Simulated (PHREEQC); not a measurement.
Part of a PHREEQC output (ion-association model, phreeqc.dat) (species under 1e-09 mol/kgw left out):

```
Initial solution 1.

-----------------------------Solution composition------------------------------

	Elements           Molality       Moles

	F                 6.866e-02   6.866e-02
	K                 8.500e-03   8.500e-03
	P                 1.700e-03   1.700e-03
	Si                8.600e-04   8.600e-04

----------------------------Description of solution----------------------------

                                       pH  =   2.335      Charge balance
                                       pe  =   4.000
    Specific Conductance (µS/cm,  20°C)  = 2416
                        Density (g/cm³)  =   0.99926
                               Volume (L)  =   1.00263
                        Activity of water  =   0.999
                 Ionic strength (mol/kgw)  =   1.449e-02
                       Mass of water (kg)  =   1.000e+00
                 Total alkalinity (eq/kg)  =  -6.186e-02
                       Temperature (°C)  =  20.00
                  Electrical balance (eq)  =  -8.751e-13
 Percent error, 100*(Cat-|An|)/(Cat+|An|)  =  -0.00
                               Iterations  =  15
                                  Total H  = 1.110743e+02
                                  Total O  = 5.551302e+01

----------------------------Distribution of species----------------------------

                                               Log       Log       Log    mole V
   Species          Molality    Activity  Molality  Activity     Gamma  cm³/mol

   H+              5.129e-03   4.625e-03    -2.290    -2.335    -0.045      0.00
   H2O             5.551e+01   9.987e-01     1.744    -0.001     0.000     18.05
F             6.866e-02
   HF              5.096e-02   5.114e-02    -1.293    -1.291     0.001     12.26
   F-              9.116e-03   8.059e-03    -2.040    -2.094    -0.053     -1.31
   HF2-            1.710e-03   1.516e-03    -2.767    -2.819    -0.052     21.89
   SiF6-2          8.600e-04   5.384e-04    -3.066    -3.269    -0.203     42.55
K             8.500e-03
   K+              8.500e-03   7.519e-03    -2.071    -2.124    -0.053      8.91
P             1.700e-03
   H2PO4-          1.083e-03   9.652e-04    -2.965    -3.015    -0.050     33.41
   H3PO4           6.165e-04   6.186e-04    -3.210    -3.209     0.001     47.12
   HPO4-2          2.012e-08   1.259e-08    -7.696    -7.900    -0.203      7.17
Si            8.600e-04
   SiF6-2          8.600e-04   5.384e-04    -3.066    -3.269    -0.203     42.55

------------------------------Saturation indices-------------------------------

  Phase               SI** log IAP   log K(293 K,   1 atm)

  Chalcedony       -8.14    -11.75   -3.61  SiO2
  H2(g)           -12.71    -15.80   -3.09  H2
  H2O(g)           -1.63     -0.00    1.63  H2O
  O2(g)           -59.57    -62.43   -2.85  O2
  Quartz           -7.70    -11.75   -4.06  SiO2
  SiO2(a)          -9.00    -11.75   -2.75  SiO2

**For a gas, SI = log10(fugacity). Fugacity = pressure * phi / 1 atm.
  For ideal gases, phi = 1.
```

Task: What share of the P does its main species hold, and what mean charge does dissolved P carry?

Result: H2PO4- holds 64 % of the P; over all its species the charge per P is -0.64.

Precipitation was switched off in this run. Complexes and solids missing from the database can't appear. SiF6-2 is the database's only silicon fluoride. Rows of some solids may be left out of the saturation table. The pe isn't typed and stays at its default of 4, so the indices of metals, sulfur and redox gases mean little. The printed conductance leaves out ions that have no diffusion coefficient in the database.
